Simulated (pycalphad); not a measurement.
Computed with pycalphad from the COST 507 light-alloy database (1999), at 1 atm. These are 1990s assessments: newer ones move some temperatures and phases. Amounts are mole fractions of atoms. Diffusion is slow at the low end, where real alloys seldom reach equilibrium.

Q: Give the equilibrium state of Hf-0.1927B (wt.%) at 1150 K.

A: hcp, fraction 0.939, with <0.01 B wt.%; BM, fraction 0.061, with 5.7 B wt.%.

Q: Give the equilibrium state of Hf-0.1927B (wt.%) at 2350 K.

A: 
```
T = 2350.00 K, P = 101325 Pa, N = 1 mol of atoms
G = -186647 J/mol, H = 78801 J/mol, S = 112.96 J/(mol K)  (SER reference)
chemical potentials (J/mol): Hf -184742, B -246385
phase             fraction      x(Hf)       x(B)
BCC_A2              0.6498     0.9959     0.0041
LIQUID              0.3502     0.9194     0.0806
```

Database names, with the compositions (at.%) that they take in these runs: BM: Hf 50 B 50. BCC_A2 is bcc.
